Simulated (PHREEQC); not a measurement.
PHREEQC input (ion-association model, wateq4f.dat):

```
SOLUTION_SPECIES
  PO4-3 + 3H+ = H3PO4  # constants of phreeqc.dat
    -log_k 21.721
    -delta_h -10.1 kJ
SOLUTION 1
  temp 20
  units mol/kgw
  pH 7 charge
  P 0.005
  K 0.005
  N(5) 0.0027
  S(6) 0.0014
  Zn 0.0014
END
```

Output (species under 1e-08 mol/kgw left out):

```
Initial solution 1.

-----------------------------Solution composition------------------------------

	Elements           Molality       Moles

	K                 5.000e-03   5.000e-03
	N(5)              2.700e-03   2.700e-03
	P                 5.000e-03   5.000e-03
	S(6)              1.400e-03   1.400e-03
	Zn                1.400e-03   1.400e-03

----------------------------Description of solution----------------------------

                                       pH  =   2.796      Charge balance
                                       pe  =   4.000
                        Activity of water  =   1.000
                 Ionic strength (mol/kgw)  =   1.164e-02
                       Mass of water (kg)  =   1.000e+00
                 Total alkalinity (eq/kg)  =  -2.700e-03
                       Temperature (°C)  =  20.00
                  Electrical balance (eq)  =  -2.811e-17
 Percent error, 100*(Cat-|An|)/(Cat+|An|)  =  -0.00
                               Iterations  =  10
                                  Total H  = 1.110251e+02
                                  Total O  = 5.553992e+01

----------------------------Distribution of species----------------------------

                                               Log       Log       Log    mole V
   Species          Molality    Activity  Molality  Activity     Gamma  cm³/mol

   H+              1.758e-03   1.598e-03    -2.755    -2.796    -0.041      0.00
   H2O             5.551e+01   9.997e-01     1.744    -0.000     0.000     18.05
K             5.000e-03
   K+              4.977e-03   4.452e-03    -2.303    -2.351    -0.048     (0)
   KSO4-           2.328e-05   2.095e-05    -4.633    -4.679    -0.046     (0)
N(5)          2.700e-03
   NO3-            2.700e-03   2.410e-03    -2.569    -2.618    -0.049     (0)
P             5.000e-03
   H2PO4-          4.171e-03   3.753e-03    -2.380    -2.426    -0.046     (0)
   H3PO4           8.288e-04   8.310e-04    -3.082    -3.080     0.001     (0)
   HPO4-2          2.173e-07   1.418e-07    -6.663    -6.848    -0.185     (0)
S(6)          1.400e-03
   SO4-2           1.123e-03   7.319e-04    -2.950    -3.136    -0.186     (0)
   ZnSO4           1.371e-04   1.375e-04    -3.863    -3.862     0.001     (0)
   HSO4-           1.139e-04   1.022e-04    -3.944    -3.991    -0.047     (0)
   KSO4-           2.328e-05   2.095e-05    -4.633    -4.679    -0.046     (0)
   Zn(SO4)2-2      1.317e-06   8.506e-07    -5.880    -6.070    -0.190     (0)
Zn            1.400e-03
   Zn+2            1.262e-03   8.333e-04    -2.899    -3.079    -0.180     (0)
   ZnSO4           1.371e-04   1.375e-04    -3.863    -3.862     0.001     (0)
   Zn(SO4)2-2      1.317e-06   8.506e-07    -5.880    -6.070    -0.190     (0)

------------------------------Saturation indices-------------------------------

  Phase               SI** log IAP   log K(293 K,   1 atm)

  Bianchite        -4.45     -6.22   -1.76  ZnSO4:6H2O
  Goslarite        -4.21     -6.22   -2.00  ZnSO4:7H2O
  H2(g)           -13.59    -16.72   -3.13  H2
  H2O(g)           -1.64     -0.00    1.64  H2O
  O2(g)           -57.73    -60.58   -2.85  O2
  Zincite(c)       -8.90      2.51   11.41  ZnO
  Zincosite        -9.46     -6.21    3.25  ZnSO4
  Zn(NO3)2:6H2O   -11.69     -8.32    3.37  Zn(NO3)2:6H2O
  Zn(OH)2-a        -9.94      2.51   12.45  Zn(OH)2
  Zn(OH)2-b        -9.24      2.51   11.75  Zn(OH)2
  Zn(OH)2-c        -9.69      2.51   12.20  Zn(OH)2
  Zn(OH)2-e        -8.99      2.51   11.50  Zn(OH)2
  Zn(OH)2-g        -9.20      2.51   11.71  Zn(OH)2
  Zn2(OH)2SO4     -11.20     -3.70    7.50  Zn2(OH)2SO4
  Zn3(PO4)2:4w    -10.08    -42.12  -32.04  Zn3(PO4)2:4H2O
  Zn3O(SO4)2      -29.71     -9.92   19.80  ZnO:2ZnSO4
  Zn4(OH)6SO4     -27.07      1.33   28.40  Zn4(OH)6SO4
  ZnMetal         -37.30    -11.08   26.22  Zn
  ZnO(a)           -8.80      2.51   11.31  ZnO
  ZnSO4:H2O        -5.78     -6.21   -0.44  ZnSO4:H2O

**For a gas, SI = log10(fugacity). Fugacity = pressure * phi / 1 atm.
  For ideal gases, phi = 1.
```

No solid was allowed to form. H3PO4, which wateq4f.dat lacks, is added to it with the constant of phreeqc.dat. The database has no phosphate complexes of Zn. Rows of some solids may be left out of the saturation table. The pe isn't typed and stays at its default of 4, so the indices of metals, sulfur and redox gases mean little.
